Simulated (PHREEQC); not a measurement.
Part of a PHREEQC output (ion-association model, phreeqc.dat) (species under 1e-09 mol/kgw left out):

```
Initial solution 1.

-----------------------------Solution composition------------------------------

	Elements           Molality       Moles

	Cl                4.800e-03   4.800e-03
	F                 1.800e-03   1.800e-03
	Mn(2)             5.300e-05   5.300e-05
	Na                4.800e-03   4.800e-03
	S(6)              5.300e-05   5.300e-05

----------------------------Description of solution----------------------------

                                       pH  =   3.099      Charge balance
                                       pe  =   4.000
    Specific Conductance (µS/cm,  25°C)  = 912
                        Density (g/cm³)  =   0.99728
                               Volume (L)  =   1.00306
                        Activity of water  =   1.000
                 Ionic strength (mol/kgw)  =   5.859e-03
                       Mass of water (kg)  =   1.000e+00
                 Total alkalinity (eq/kg)  =  -1.800e-03
                       Temperature (°C)  =  25.00
                  Electrical balance (eq)  =  -1.743e-16
 Percent error, 100*(Cat-|An|)/(Cat+|An|)  =  -0.00
                               Iterations  =   7
                                  Total H  = 1.110142e+02
                                  Total O  = 5.550643e+01

----------------------------Distribution of species----------------------------

                                               Log       Log       Log    mole V
   Species          Molality    Activity  Molality  Activity     Gamma  cm³/mol

   H+              8.565e-04   7.959e-04    -3.067    -3.099    -0.032      0.00
   H2O             5.551e+01   9.998e-01     1.744    -0.000     0.000     18.07
Cl            4.800e-03
   Cl-             4.799e-03   4.421e-03    -2.319    -2.355    -0.036     18.12
   MnCl+           7.393e-07   6.825e-07    -6.131    -6.166    -0.035     -3.06
   MnCl2           1.315e-09   1.317e-09    -8.881    -8.880     0.001     85.89
F             1.800e-03
   HF              9.375e-04   9.387e-04    -3.028    -3.027     0.001     12.50
   F-              8.542e-04   7.864e-04    -3.068    -3.104    -0.036     -1.27
   HF2-            3.073e-06   2.833e-06    -5.512    -5.548    -0.035     22.10
   NaF             2.000e-06   2.003e-06    -5.699    -5.698     0.001      7.26
   MnF+            2.233e-07   2.062e-07    -6.651    -6.686    -0.035     (0)
Mn(2)         5.300e-05
   Mn+2            5.180e-05   3.790e-05    -4.286    -4.421    -0.136    -20.16
   MnCl+           7.393e-07   6.825e-07    -6.131    -6.166    -0.035     -3.06
   MnSO4           2.391e-07   2.394e-07    -6.621    -6.621     0.001     22.54
   MnF+            2.233e-07   2.062e-07    -6.651    -6.686    -0.035     (0)
   MnCl2           1.315e-09   1.317e-09    -8.881    -8.880     0.001     85.89
Na            4.800e-03
   Na+             4.797e-03   4.426e-03    -2.319    -2.354    -0.035     -1.41
   NaF             2.000e-06   2.003e-06    -5.699    -5.698     0.001      7.26
   NaSO4-          8.531e-07   7.882e-07    -6.069    -6.103    -0.034     14.12
S(6)          5.300e-05
   SO4-2           4.893e-05   3.553e-05    -4.310    -4.449    -0.139     14.68
   HSO4-           2.983e-06   2.749e-06    -5.525    -5.561    -0.035     40.32
   NaSO4-          8.531e-07   7.882e-07    -6.069    -6.103    -0.034     14.12
   MnSO4           2.391e-07   2.394e-07    -6.621    -6.621     0.001     22.54

------------------------------Saturation indices-------------------------------

  Phase               SI** log IAP   log K(298 K,   1 atm)

  H2(g)           -14.25    -17.35   -3.10  H2
  H2O(g)           -1.50     -0.00    1.50  H2O
  Halite           -6.28     -4.71    1.57  NaCl
  Hausmannite     -41.50     19.53   61.03  Mn3O4
  Manganite       -16.46      8.88   25.34  MnOOH
  O2(g)           -54.79    -57.68   -2.89  O2
  Pyrochroite     -13.42      1.78   15.20  Mn(OH)2
  Pyrolusite      -25.41     15.97   41.38  MnO2:H2O

**For a gas, SI = log10(fugacity). Fugacity = pressure * phi / 1 atm.
  For ideal gases, phi = 1.
```

What share of the Mn does its main species hold, and what mean charge does dissolved Mn carry?

Mn+2 holds 98 % of the Mn; over all its species the charge per Mn is 1.97.

No solid was allowed to form. Rows of some solids may be left out of the saturation table. The pe isn't typed and stays at its default of 4, so the indices of metals, sulfur and redox gases mean little.
